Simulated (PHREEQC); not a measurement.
0.86 mol of Pyrite (FeS2) reacts with 1 kg of water holding 32 mmol/kgw MgCl2 and 0.22 mmol/kgw Na2SO4 at 25 °C by the database's rate law, with log area 0.8 (m² per mol), exponents 0.67, 0.5 (O2) and -0.11 (H+). Oxygen alone is held at its pressure in air (log pO2 = -0.68). CO2 from the air is kept out. The run lets Goethite, Halite precipitate or redissolve, and no other solid.

Model: ion-association model, phreeqc.dat, run in PHREEQC.

```
time (s)    pH  dissolved Fe (mol/kgw)  dissolved S (mol/kgw)  Goethite (mol)
--------  ----  ----------------------  ---------------------  --------------
20000     3.96                5.20e-11               0.000287         3.36e-5
50200     3.60                1.94e-10               0.000374         7.69e-5
79600     3.42                4.13e-10               0.000453        0.000117
200000    3.06                 2.31e-9               0.000755        0.000267
502000    2.70                 1.76e-8                0.00145        0.000613
796000    2.53                 5.47e-8                0.00208        0.000929
2000000   2.18                 6.56e-7                0.00449         0.00213
5020000   1.85                 9.36e-6                 0.0100         0.00489
7960000   1.69                 3.60e-5                 0.0151         0.00740
2.00e7    1.39                0.000496                 0.0345          0.0166
```

Goethite from the start (pH 3.96).
